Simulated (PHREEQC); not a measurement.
Model water analysis in mmol/kgw, 35 °C, pH 3.9: Na 67.4; K 0.0532; Ca 4.69; Mg 10.6; Cl 23.6; S(6) 48.4; Li 0.967; Sr 0.305; Ba 0.02.

Cl is adjusted to close the charge balance.
Valence states are taken as typed.

Model: Pitzer model, pitzer.dat, run in PHREEQC.

```yaml
ionic_strength: 0.164 mol/kgw
specific_conductance: 11200 µS/cm
density: 1.000 g/cm³
osmotic_coefficient: 0.782
total_alkalinity: -0.440 meq/kg
```

```
species  molality  activity   log γ
-------  --------  --------  ------
Na+        0.0674    0.0497  -0.132
SO4-2      0.0481    0.0120  -0.602
Mg+2       0.0106   0.00238  -0.649
Ca+2      0.00469  0.000836  -0.749
Cl-       0.00329   0.00240  -0.137
Li+      0.000967  0.000729  -0.122
Sr+2     0.000305   5.67e-5  -0.730
HSO4-    0.000260  0.000192  -0.133
H+       0.000180  0.000126  -0.155
```

No solid was allowed to form. The solution is supersaturated, for example in Barite, Celestite, so a real one may precipitate; this is no full list.
